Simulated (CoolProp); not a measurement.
A single-stage vapour-compression cycle with R1234yf: evaporating at 211.15 K (dew point), condensing at 255.15 K (bubble point), superheat 5 K, subcooling 2 K, compressor efficiency 0.85, no pressure losses. Each further row changes one setting.

The numbers come from the reference Helmholtz-energy equation of state, Lemmon 2022 in CoolProp.

| case | cooling COP | pressure ratio | discharge temperature (K) | refrigerating effect (kJ/kg) | volumetric capacity (kJ/m³) |
|---|---|---|---|---|---|
| as stated | 3.45 | 8.77 | 275.2 | 151 | 180 |
| evaporating temperature 216.15 K | 4.08 | 6.50 | ___ | ___ | ___ |
| condensing temperature 250.15 K | ___ | 7.16 | ___ | 157 | 188 |
| subcooling 7 K | ___ | 8.77 | 275.2 | 157 | 188 |
| superheat 15 K | 3.46 | 8.77 | 285.8 | 158 | 181 |
| compressor efficiency 0.75 | ___ | 8.77 | ___ | 151 | 180 |

**Question.** Complete the blanks.

**Answer.** 
- evaporating temperature 216.15 K, discharge temperature (K): 272.4
- evaporating temperature 216.15 K, refrigerating effect (kJ/kg): 154
- evaporating temperature 216.15 K, volumetric capacity (kJ/m³): 244
- condensing temperature 250.15 K, cooling COP: 3.99
- condensing temperature 250.15 K, discharge temperature (K): 269.4
- subcooling 7 K, cooling COP: 3.59
- compressor efficiency 0.75, cooling COP: 3.04
- compressor efficiency 0.75, discharge temperature (K): 281.8
